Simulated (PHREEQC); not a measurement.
PHREEQC input (ion-association model, phreeqc.dat):

```
SOLUTION 1
  temp 25
  pressure 10
  units mmol/kgw
  pH 7 charge
  S(-2) 4.2
  Na 5
  Cl 0.22
  Zn 0.11
END
```

Output (species under 1e-08 mol/kgw left out):

```
Initial solution 1.

-----------------------------Solution composition------------------------------

	Elements           Molality       Moles

	Cl                2.200e-04   2.200e-04
	Na                5.000e-03   5.000e-03
	S(-2)             4.200e-03   4.200e-03
	Zn                1.100e-04   1.100e-04

----------------------------Description of solution----------------------------

                                       pH  =  10.838      Charge balance
                                       pe  =   4.000
    Specific Conductance (µS/cm,  25°C)  = 642
                        Density (g/cm³)  =   0.99765
                               Volume (L)  =   1.00263
                        Activity of water  =   1.000
                 Ionic strength (mol/kgw)  =   5.041e-03
                       Mass of water (kg)  =   1.000e+00
                 Total alkalinity (eq/kg)  =   5.000e-03
                       Temperature (°C)  =  25.00
                           Pressure (atm)  = 10.00
                  Electrical balance (eq)  =  -3.759e-17
 Percent error, 100*(Cat-|An|)/(Cat+|An|)  =  -0.00
                               Iterations  =   9
                                  Total H  = 1.110174e+02
                                  Total O  = 5.550698e+01

----------------------------Distribution of species----------------------------

                                               Log       Log       Log    mole V
   Species          Molality    Activity  Molality  Activity     Gamma  cm³/mol

   OH-             7.593e-04   7.030e-04    -3.120    -3.153    -0.033     -4.03
   H2O             5.551e+01   9.998e-01     1.744    -0.000     0.000     18.06
Cl            2.200e-04
   Cl-             2.200e-04   2.038e-04    -3.658    -3.691    -0.033     18.12
Na            5.000e-03
   Na+             5.000e-03   4.638e-03    -2.301    -2.334    -0.033     -1.39
S(-2)         4.200e-03
   HS-             3.932e-03   3.641e-03    -2.405    -2.439    -0.033     20.64
   Zn(HS)2         1.040e-04   1.042e-04    -3.983    -3.982     0.001     (0)
   S-2             4.115e-05   3.053e-05    -4.386    -4.515    -0.130     (0)
   Zn(HS)3-        5.960e-06   5.523e-06    -5.225    -5.258    -0.033     (0)
   H2S             4.587e-07   4.592e-07    -6.339    -6.338     0.001     37.15
Zn            1.100e-04
   Zn(HS)2         1.040e-04   1.042e-04    -3.983    -3.982     0.001     (0)
   Zn(HS)3-        5.960e-06   5.523e-06    -5.225    -5.258    -0.033     (0)

------------------------------Saturation indices-------------------------------

  Phase               SI** log IAP   log K(298 K,  10 atm)

  H2(g)           -29.73    -32.83   -3.11  H2
  H2O(g)           -1.50     -0.00    1.50  H2O
  H2S(g)           -5.28    -13.28   -8.00  H2S
  Halite           -7.60     -6.02    1.57  NaCl
  O2(g)           -23.83    -26.73   -2.90  O2
  Sphalerite        5.97     -5.65  -11.62  ZnS
  Sulfur           18.46     23.34    4.88  S
  Zn(OH)2(e)       -3.87      7.63   11.50  Zn(OH)2

**For a gas, SI = log10(fugacity). Fugacity = pressure * phi / 1 atm.
  For ideal gases, phi = 1.
```

Precipitation was switched off in this run. Saturation is exceeded, for instance for Sphalerite (slow to form); the values hold only as long as no solid forms. Rows of some solids may be left out of the saturation table. The pe isn't typed and stays at its default of 4, so the indices of metals, sulfur and redox gases mean little.
